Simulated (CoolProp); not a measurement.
A single-stage vapour-compression cycle with the fluid: evaporating at 293.15 K (dew point), condensing at 354.15 K (bubble point), superheat 8 K, subcooling 8 K, compressor efficiency 0.85, no pressure losses. The same conditions are run with several fluids, on thermodynamics alone (safety and materials aside).

Computed with CoolProp (reference Helmholtz-energy equation of state of each fluid (R1233zd(E): Akasaka 2022; hydrogen sulfide: Lemmon 2006; 1-butene: Lemmon 2005; R1234ze(Z): Akasaka 2019; cis-2-butene: Lemmon 2005)).

### Question
Rank R1233zd(E), hydrogen sulfide, 1-butene, R1234ze(Z), cis-2-butene by cooling COP, highest first.

### Answer
cis-2-butene (3.32), R1233zd(E) (3.28), R1234ze(Z) (3.26), 1-butene (3.20), hydrogen sulfide (2.79)

```csv
fluid,pressure ratio,discharge temperature (K),refrigerating effect (kJ/kg),volumetric capacity (kJ/m³)
R1233zd(E),6.21,361.1,134,791
hydrogen sulfide,3.63,432.2,307,8750
1-butene,4.79,363.8,249,1530
R1234ze(Z),5.91,365.9,145,1040
cis-2-butene,5.25,368.2,285,1220
```
